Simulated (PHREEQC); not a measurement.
A made-up water analysis in mg/kgw, 30 °C, pH 6.91, pe 8.9: Na 26.1; K 264; Ca 49.7; Mg 15; Cl 81.1; S(6) as SO4 243; Alkalinity as HCO3 255; Zn 1.22; Br 19.2; Ba 0.324.

Valence states are taken as typed.

All values are PHREEQC results (ion-association model, wateq4f.dat), not measurements.

This is a speciation only: nothing precipitates in the calculation.

**Question.** Order these S species by the share of S that they hold, largest first: NaSO4-, KSO4-, SO4-2, MgSO4, CaSO4.

**Answer.** SO4-2 (86 %), CaSO4 (7.0 %), MgSO4 (4.3 %), KSO4- (2.7 %), NaSO4- (0.31 %)

The pH is 6.91 and the ionic strength 0.0147 mol/kgw. Saturation is exceeded, for instance for Barite; the values hold only as long as no solid forms. The database's zinc carbonate complexes are estimates, stronger than later reviews accept.
